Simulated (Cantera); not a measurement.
An isothermal, constant-pressure homogeneous reactor starts with C2H6 : O2 : N2 = 0.011 : 0.033 : 1 (molar parts), equivalence ratio 1.2, at 1575 K and 1.00 bar.

Model: GRI-Mech 3.0 (53 species, 325 reactions), integrated in Cantera. The temperature is held fixed by assumption; the heat of reaction is taken as removed at once.

One state of this run: x C2H6 = <1e-12; x O2 = 0.00369; x H2O = 0.0224; x CH2CO = <1e-12; x C2H4 = <1e-12. x: mole fraction; the columns are a selection and need not sum to one.

Q: Which value of t (s) does it belong to?
(A) 0.350
(B) 0.0107
(C) 0.000327
(D) 0.000137

A: C, 0.000327
